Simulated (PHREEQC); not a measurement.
Model water analysis in mg/L, 10 °C, pH 6.77, pe 1.8:

| constituent | mg/L |
|---|---|
| Na | 130 |
| K | 0.339 |
| Ca | 295 |
| Mg | 5 |
| Cl | 362 |
| S(6) as SO4 | 502 |
| Alkalinity as HCO3 | 24.3 |
| Zn | 14.2 |
| Ba | 2.75 |
| Br | 0.535 |
| Li | 0.692 |

Valence states are taken as typed.

Equilibrium calculation in PHREEQC: ion-association model, wateq4f.dat.

No solid was allowed to form.

Task: Order these S species by the share of S that they hold, largest first: NaSO4-, ZnSO4, SO4-2, CaSO4, MgSO4.

Result: SO4-2 (74 %), CaSO4 (23 %), NaSO4- (1.0 %), ZnSO4 (0.78 %), MgSO4 (0.60 %)

The pH is 6.77 and the ionic strength 0.0290 mol/kgw. The solution is supersaturated, for example in Barite, so a real one may precipitate; this is no full list. Species that the database lacks are ignored. Away from 25 °C the constants follow the database's enthalpies or fits; those with neither stay at their 25 °C values.
